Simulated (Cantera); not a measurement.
## Reactions in the system H-O-Sr

Cantera with NASA thermochemical tables; ideal gases at 1 bar, condensed phases pure. Values are per mole of reaction as written; species without (g) are pure solids or liquids, kept so even where they would boil at 1 bar.

3 Sr(OH)₂ = 6 H(g) + 3 Sr + 2 O₃(g)

```
T (K)  ΔH° (kJ)  ΔS° (J/K)  ΔG° (kJ)  log10 K   condensed phases
-----  --------  ---------  --------  -------  -----------------
300      4498.4     1040.5    4186.3  -728.88  Sr(OH)₂(s), Sr(s)
623      4502.1     1053.1    3846.0  -322.46  Sr(OH)₂(s), Sr(s)
773      4492.4     1039.4    3688.9  -249.27  Sr(OH)₂(s), Sr(s)
923      4410.1      936.3    3545.9  -200.67  Sr(OH)₂(l), Sr(s)
1073     4412.9      938.0    3406.4  -165.82  Sr(OH)₂(l), Sr(l)
1223     4394.0      921.5    3267.0  -139.53  Sr(OH)₂(l), Sr(l)
1373     4375.3      907.1    3129.9  -119.07  Sr(OH)₂(l), Sr(l)
1523     4357.1      894.5    2994.8  -102.71  Sr(OH)₂(l), Sr(l)
1673     4339.5      883.5    2861.5   -89.34  Sr(OH)₂(l), Sr(l)
1823     4322.8      873.9    2729.7   -78.21  Sr(OH)₂(l), Sr(l)
1973     4307.1      865.6    2599.2   -68.81  Sr(OH)₂(l), Sr(l)
```

2 SrO + H₂O₂(g) + 2 H(g) = 2 Sr(OH)₂

```json
[
 {"T (K)": "300", "ΔH° (kJ)": "-1053.5", "ΔS° (J/K)": "-381.0", "ΔG° (kJ)": "-939.1", "log10 K": "163.51", "condensed phases": "SrO(s), Sr(OH)₂(s)"},
 {"T (K)": "623", "ΔH° (kJ)": "-1052.1", "ΔS° (J/K)": "-380.7", "ΔG° (kJ)": "-814.9", "log10 K": "68.33", "condensed phases": "SrO(s), Sr(OH)₂(s)"},
 {"T (K)": "773", "ΔH° (kJ)": "-1044.3", "ΔS° (J/K)": "-369.7", "ΔG° (kJ)": "-758.6", "log10 K": "51.26", "condensed phases": "SrO(s), Sr(OH)₂(s)"},
 {"T (K)": "923", "ΔH° (kJ)": "-986.9", "ΔS° (J/K)": "-297.8", "ΔG° (kJ)": "-712.0", "log10 K": "40.30", "condensed phases": "SrO(s), Sr(OH)₂(l)"},
 {"T (K)": "1073", "ΔH° (kJ)": "-972.0", "ΔS° (J/K)": "-282.8", "ΔG° (kJ)": "-668.5", "log10 K": "32.54", "condensed phases": "SrO(s), Sr(OH)₂(l)"},
 {"T (K)": "1223", "ΔH° (kJ)": "-957.8", "ΔS° (J/K)": "-270.5", "ΔG° (kJ)": "-627.1", "log10 K": "26.78", "condensed phases": "SrO(s), Sr(OH)₂(l)"},
 {"T (K)": "1373", "ΔH° (kJ)": "-944.3", "ΔS° (J/K)": "-260.0", "ΔG° (kJ)": "-587.3", "log10 K": "22.34", "condensed phases": "SrO(s), Sr(OH)₂(l)"},
 {"T (K)": "1523", "ΔH° (kJ)": "-931.3", "ΔS° (J/K)": "-251.1", "ΔG° (kJ)": "-549.0", "log10 K": "18.83", "condensed phases": "SrO(s), Sr(OH)₂(l)"},
 {"T (K)": "1673", "ΔH° (kJ)": "-919.0", "ΔS° (J/K)": "-243.3", "ΔG° (kJ)": "-511.9", "log10 K": "15.98", "condensed phases": "SrO(s), Sr(OH)₂(l)"},
 {"T (K)": "1823", "ΔH° (kJ)": "-907.1", "ΔS° (J/K)": "-236.5", "ΔG° (kJ)": "-476.0", "log10 K": "13.64", "condensed phases": "SrO(s), Sr(OH)₂(l)"},
 {"T (K)": "1973", "ΔH° (kJ)": "-895.8", "ΔS° (J/K)": "-230.5", "ΔG° (kJ)": "-440.9", "log10 K": "11.67", "condensed phases": "SrO(s), Sr(OH)₂(l)"}
]
```
